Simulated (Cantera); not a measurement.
Feed: 1 mol C6H6, 0.019 mol NH3, 36 mol H2, held at 2950 K and 7.20 bar.

Equilibrium computed with Cantera from the NASA thermochemical tables; the gas is ideal and each condensed phase is pure. Candidate condensed phases: C, C6H6, C7H8, C8H18; 92 gas species. Equilibrium is a limit: real reactors are often held back by kinetics, nucleation or transport.

Base state: H2 0.901, C2H2 (acetylene) 0.0483, H 0.0478, C4H2 0.00108, CH4 0.000481, C2H 0.000410, CH3 0.000409, HCN 0.000392 (mole fractions); condensed: C(graphite).

Q: What changes in the equilibrium state with this change: C6H6 replaced by CO?

A: 
```tsv
species	before	after
H2	0.901	0.925
H	0.0478	0.0484
CO	0	0.0262
C2H2 (acetylene)	0.0483	1.45e-5
C4H2	0.00108	<1e-9
H2O	0	9.78e-5
C3H3 (propargyl)	5.26e-5	<1e-9
C6H2	2.57e-5	<1e-9
C3	2.52e-5	<1e-9
C(graphite), mol	1.84	0
```
Further candidate phases: H2O.

Q: What changes in the equilibrium state with this change: C6H6 replaced by acetone?

A: 
| species | before | after |
|---|---|---|
| H2 | 0.901 | 0.903 |
| H | 0.0478 | 0.0478 |
| CO | 0 | 0.0244 |
| C2H2 (acetylene) | 0.0483 | 0.0230 |
| C6H2 | 2.57e-5 | 2.75e-6 |
| C4H2 | 0.00108 | 0.000244 |
| C(graphite), mol | 1.84 | 0 |
The feed counts by its element totals alone. Further candidate phases: H2O.
